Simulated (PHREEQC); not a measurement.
Part of a PHREEQC output (ion-association model, wateq4f.dat) (species under 1e-09 mol/kgw left out):

```
Initial solution 1.

-----------------------------Solution composition------------------------------

	Elements           Molality       Moles

	K                 3.300e-01   3.300e-01
	P                 1.100e-01   1.100e-01

----------------------------Description of solution----------------------------

                                       pH  =  12.246      Charge balance
                                       pe  =   4.000
                        Activity of water  =   0.992
                 Ionic strength (mol/kgw)  =   6.175e-01
                       Mass of water (kg)  =   1.000e+00
                 Total alkalinity (eq/kg)  =   2.200e-01
                       Temperature (°C)  =  20.00
                  Electrical balance (eq)  =  -1.528e-11
 Percent error, 100*(Cat-|An|)/(Cat+|An|)  =  -0.00
                               Iterations  =  10
                                  Total H  = 1.110508e+02
                                  Total O  = 5.596540e+01

----------------------------Distribution of species----------------------------

                                               Log       Log       Log    mole V
   Species          Molality    Activity  Molality  Activity     Gamma  cm³/mol

   OH-             1.919e-02   1.186e-02    -1.717    -1.926    -0.209     (0)
   H2O             5.551e+01   9.922e-01     1.744    -0.003     0.000     18.05
K             3.300e-01
   K+              3.280e-01   2.070e-01    -0.484    -0.684    -0.200     (0)
   KHPO4-          2.048e-03   1.397e-03    -2.689    -2.855    -0.166     (0)
P             1.100e-01
   PO4-3           9.081e-02   2.480e-03    -1.042    -2.605    -1.564     (0)
   HPO4-2          1.714e-02   3.460e-03    -1.766    -2.461    -0.695     (0)
   KHPO4-          2.048e-03   1.397e-03    -2.689    -2.855    -0.166     (0)
   H2PO4-          4.777e-08   3.257e-08    -7.321    -7.487    -0.166     (0)

------------------------------Saturation indices-------------------------------

  Phase               SI** log IAP   log K(293 K,   1 atm)

  H2(g)           -32.49    -35.62   -3.13  H2
  H2O(g)           -1.64     -0.00    1.64  H2O
  O2(g)           -19.94    -22.79   -2.85  O2

**For a gas, SI = log10(fugacity). Fugacity = pressure * phi / 1 atm.
  For ideal gases, phi = 1.
```

### Question
What share of the P does its main species hold, and what mean charge does dissolved P carry?

### Answer
PO4-3 holds 83 % of the P; over all its species the charge per P is -2.81.

Precipitation was switched off in this run. H3PO4, which wateq4f.dat lacks, is added to it with the constant of phreeqc.dat. Rows of some solids may be left out of the saturation table. The pe isn't typed and stays at its default of 4, so the indices of metals, sulfur and redox gases mean little.
